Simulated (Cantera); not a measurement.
A Cantera script and its output.

```python
import numpy as np
import cantera as ct

gas = ct.Solution("gri30.yaml")
gas.TPX = 1525, 1000000, {'CH2O': 0.0024, 'O2': 0.0058, 'N2': 1}
inlet = ct.Reservoir(gas, clone=True)

reactor = ct.IdealGasConstPressureReactor(gas, energy="off", clone=False)
exhaust = ct.Reservoir(gas, clone=True)
tau = [0.42, 0.18, 0.078, 0.033, 0.014, 0.0062, 0.0027, 0.0011, 0.00049][0]
for a, b in ((inlet, reactor), (reactor, exhaust)):
    ct.MassFlowController(a, b, mdot=lambda t: reactor.mass / tau)
net = ct.ReactorNet([reactor])
show = ['CH2O', 'O2', 'HO2', 'CO2', 'H2O2']

rows = []
print(f"{'tau/s':>10s}{'T/K':>9s}" + "".join(f"{s:>11s}" for s in show))
for tau in [0.42, 0.18, 0.078, 0.033, 0.014, 0.0062, 0.0027, 0.0011, 0.00049]:
    net.initial_time = 0.0
    net.advance(30 * tau)
    before = gas.X
    net.advance(40 * tau)
    drift = np.max(np.abs(gas.X - before) / (gas.X + 1e-9))
    rows.append([gas.T, *gas[show].X, drift])
    print(f"{tau:10.3e}{gas.T:9.1f}" + "".join(f"{x:11.3e}" for x in gas[show].X))
```

Result:

```
     tau/s      T/K       CH2O         O2        HO2        CO2       H2O2
 4.200e-01   1525.0  2.265e-07  3.376e-03  1.429e-07  2.363e-03  1.828e-09
 1.800e-01   1525.0  4.125e-07  3.382e-03  2.533e-07  2.349e-03  2.809e-09
 7.800e-02   1525.0  7.365e-07  3.393e-03  4.366e-07  2.323e-03  4.297e-09
 3.300e-02   1525.0  1.314e-06  3.414e-03  7.404e-07  2.275e-03  6.674e-09
 1.400e-02   1525.0  2.287e-06  3.453e-03  1.200e-06  2.192e-03  1.041e-08
 6.200e-03   1525.0  3.775e-06  3.514e-03  1.805e-06  2.065e-03  1.595e-08
 2.700e-03   1525.0  6.148e-06  3.610e-03  2.594e-06  1.869e-03  2.465e-08
 1.100e-03   1525.0  1.024e-05  3.754e-03  3.628e-06  1.578e-03  3.897e-08
 4.900e-04   1525.0  1.618e-05  3.917e-03  4.716e-06  1.260e-03  5.764e-08
```

Model: GRI-Mech 3.0 (53 species, 325 reactions), integrated in Cantera.
